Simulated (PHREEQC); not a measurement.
PHREEQC input (ion-association model, phreeqc.dat):

```
SOLUTION 1
  temp 70
  units mol/kgw
  pH 7 charge
  S(6) 0.066
  Cu(2) 0.066
  N(5) 0.0031
  Cl 0.00042
  K 0.00042
END
```

Output (species under 1e-10 mol/kgw left out):

```
Initial solution 1.

-----------------------------Solution composition------------------------------

	Elements           Molality       Moles

	Cl                4.200e-04   4.200e-04
	Cu(2)             6.600e-02   6.600e-02
	K                 4.200e-04   4.200e-04
	N(5)              3.100e-03   3.100e-03
	S(6)              6.600e-02   6.600e-02

----------------------------Description of solution----------------------------

                                       pH  =   3.232      Charge balance
                                       pe  =   4.000
    Specific Conductance (µS/cm,  70°C)  = 14075
                        Density (g/cm³)  =   0.98794
                               Volume (L)  =   1.02310
                        Activity of water  =   0.998
                 Ionic strength (mol/kgw)  =   1.402e-01
                       Mass of water (kg)  =   1.000e+00
                 Total alkalinity (eq/kg)  =  -3.100e-03
                       Temperature (°C)  =  70.00
                  Electrical balance (eq)  =  -7.695e-14
 Percent error, 100*(Cat-|An|)/(Cat+|An|)  =  -0.00
                               Iterations  =  10
                                  Total H  = 1.110155e+02
                                  Total O  = 5.577952e+01

----------------------------Distribution of species----------------------------

                                               Log       Log       Log    mole V
   Species          Molality    Activity  Molality  Activity     Gamma  cm³/mol

   H+              7.351e-04   5.866e-04    -3.134    -3.232    -0.098      0.00
   OH-             3.839e-10   2.749e-10    -9.416    -9.561    -0.145     -3.59
   H2O             5.551e+01   9.982e-01     1.744    -0.001     0.000     18.43
Cl            4.200e-04
   Cl-             3.458e-04   2.499e-04    -3.461    -3.602    -0.141     18.24
   CuCl+           7.419e-05   5.387e-05    -4.130    -4.269    -0.139     -5.81
   CuCl2           1.068e-08   1.103e-08    -7.971    -7.957     0.014     62.72
Cu(2)         6.600e-02
   Cu+2            3.534e-02   1.181e-02    -1.452    -1.928    -0.476    -26.73
   CuSO4           3.058e-02   3.158e-02    -1.515    -1.501     0.014     16.49
   CuCl+           7.419e-05   5.387e-05    -4.130    -4.269    -0.139     -5.81
   Cu2(OH)2+2      2.801e-06   8.570e-07    -5.553    -6.067    -0.514     (0)
   CuOH+           2.767e-07   2.009e-07    -6.558    -6.697    -0.139     (0)
   CuCl2           1.068e-08   1.103e-08    -7.971    -7.957     0.014     62.72
   Cu(OH)2         6.916e-10   7.143e-10    -9.160    -9.146     0.014     (0)
K             4.200e-04
   K+              3.706e-04   2.667e-04    -3.431    -3.574    -0.143     10.20
   KSO4-           4.936e-05   3.707e-05    -4.307    -4.431    -0.124     34.60
N(5)          3.100e-03
   NO3-            3.100e-03   2.186e-03    -2.509    -2.660    -0.152     32.31
S(6)          6.600e-02
   SO4-2           3.300e-02   1.000e-02    -1.481    -2.000    -0.519     17.61
   CuSO4           3.058e-02   3.158e-02    -1.515    -1.501     0.014     16.49
   HSO4-           2.371e-03   1.763e-03    -2.625    -2.754    -0.129     41.85
   KSO4-           4.936e-05   3.707e-05    -4.307    -4.431    -0.124     34.60

------------------------------Saturation indices-------------------------------

  Phase               SI** log IAP   log K(343 K,   1 atm)

  H2(g)           -14.65    -17.78   -3.14  H2
  H2O(g)           -0.52     -0.00    0.51  H2O
  O2(g)           -41.11    -44.20   -3.09  O2
  Sylvite          -8.27     -7.18    1.10  KCl

**For a gas, SI = log10(fugacity). Fugacity = pressure * phi / 1 atm.
  For ideal gases, phi = 1.
```

This is a speciation only: nothing precipitates in the calculation. Complexes and solids missing from the database can't appear. Constants without temperature data keep their 25 °C values here. Rows of some solids may be left out of the saturation table. The pe isn't typed and stays at its default of 4, so the indices of metals, sulfur and redox gases mean little. Solids whose constants lack an enthalpy keep their 25 °C log K in the table.
